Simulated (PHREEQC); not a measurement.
PHREEQC input (ion-association model, phreeqc.dat):

```
SOLUTION 1
  temp 5
  units mol/kgw
  pH 7 charge
  N(5) 0.3622
  Pb 0.0011
  Br 6.2e-05
  K 6.2e-05
  Cu(2) 0.18
END
```

Output (species under 1e-08 mol/kgw left out):

```
Initial solution 1.

-----------------------------Solution composition------------------------------

	Elements           Molality       Moles

	Br                6.200e-05   6.200e-05
	Cu(2)             1.800e-01   1.800e-01
	K                 6.200e-05   6.200e-05
	N(5)              3.622e-01   3.622e-01
	Pb                1.100e-03   1.100e-03

----------------------------Description of solution----------------------------

                                       pH  =   4.371      Charge balance
                                       pe  =   4.000
    Specific Conductance (µS/cm,   5°C)  = 16602
                        Density (g/cm³)  =   1.02861
                               Volume (L)  =   1.00537
                        Activity of water  =   0.991
                 Ionic strength (mol/kgw)  =   5.421e-01
                       Mass of water (kg)  =   1.000e+00
                 Total alkalinity (eq/kg)  =   9.037e-11
                       Temperature (°C)  =   5.00
                  Electrical balance (eq)  =   1.730e-10
 Percent error, 100*(Cat-|An|)/(Cat+|An|)  =   0.00
                               Iterations  =   9
                                  Total H  = 1.110125e+02
                                  Total O  = 5.659287e+01

----------------------------Distribution of species----------------------------

                                               Log       Log       Log    mole V
   Species          Molality    Activity  Molality  Activity     Gamma  cm³/mol

   H+              5.556e-05   4.260e-05    -4.255    -4.371    -0.115      0.00
   H2O             5.551e+01   9.908e-01     1.744    -0.004     0.000     18.02
Br            6.200e-05
   Br-             6.170e-05   3.789e-05    -4.210    -4.421    -0.212     23.59
   PbBr+           3.021e-07   2.244e-07    -6.520    -6.649    -0.129     (0)
Cu(2)         1.800e-01
   Cu+2            1.799e-01   4.550e-02    -0.745    -1.342    -0.597    -25.61
   Cu2(OH)2+2      1.916e-05   5.830e-06    -4.718    -5.234    -0.517     (0)
   CuOH+           1.623e-05   1.058e-05    -4.790    -4.975    -0.186     (0)
   Cu(OH)2         4.538e-07   5.141e-07    -6.343    -6.289     0.054     (0)
K             6.200e-05
   K+              6.200e-05   4.005e-05    -4.208    -4.397    -0.190      8.71
N(5)          3.622e-01
   NO3-            3.616e-01   2.221e-01    -0.442    -0.654    -0.212     27.51
   PbNO3+          6.308e-04   4.684e-04    -3.200    -3.329    -0.129     (0)
Pb            1.100e-03
   PbNO3+          6.308e-04   4.684e-04    -3.200    -3.329    -0.129     (0)
   Pb+2            4.688e-04   1.426e-04    -3.329    -3.846    -0.517    -14.40
   PbBr+           3.021e-07   2.244e-07    -6.520    -6.649    -0.129     (0)
   PbOH+           8.708e-08   6.467e-08    -7.060    -7.189    -0.129     (0)

------------------------------Saturation indices-------------------------------

  Phase               SI** log IAP   log K(278 K,   1 atm)

  H2(g)           -16.76    -19.80   -3.03  H2
  H2O(g)           -2.06     -0.00    2.06  H2O
  O2(g)           -57.00    -59.71   -2.71  O2
  Pb(OH)2          -4.00      4.89    8.89  Pb(OH)2

**For a gas, SI = log10(fugacity). Fugacity = pressure * phi / 1 atm.
  For ideal gases, phi = 1.
```

Precipitation was switched off in this run. Species that the database lacks are ignored. Constants without temperature data keep their 25 °C values here. Rows of some solids may be left out of the saturation table. The pe isn't typed and stays at its default of 4, so the indices of metals, sulfur and redox gases mean little. Solids whose constants lack an enthalpy keep their 25 °C log K in the table.
